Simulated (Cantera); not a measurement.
Standard-state values (1 bar) from the NASA 1993 polynomials, evaluated with Cantera. Values are per mole of reaction as written; species without (g) are pure solids or liquids, kept so even where they would boil at 1 bar.

HgO + N₂O(g) = Hg(g) + 2 NO(g)

| T (K) | ΔH° (kJ) | ΔS° (J/K) | ΔG° (kJ) | log10 K |
|---|---|---|---|---|
| 300 | 253.1 | 306.2 | 161.2 | -28.08 |
| 575 | … | … | … | … |
| 625 | … | … | … | … |
| 675 | 247.8 | 295.8 | 48.2 | -3.73 |
| 725 | 246.7 | 294.2 | 33.4 | -2.41 |
| 775 | 245.6 | 292.7 | 18.7 | -1.26 |
| 825 | 244.4 | 291.2 | 4.1 | -0.26 |
| 875 | 243.2 | 289.8 | -10.4 | 0.62 |
| 925 | 241.9 | 288.4 | -24.8 | 1.40 |

Problem. What belongs in the gaps?

Solution. 
- 575, ΔH° (kJ): 249.8
- 575, ΔS° (J/K): 299.0
- 575, ΔG° (kJ): 77.9
- 575, log10 K: -7.08
- 625, ΔH° (kJ): 248.9
- 625, ΔS° (J/K): 297.4
- 625, ΔG° (kJ): 63.0
- 625, log10 K: -5.26
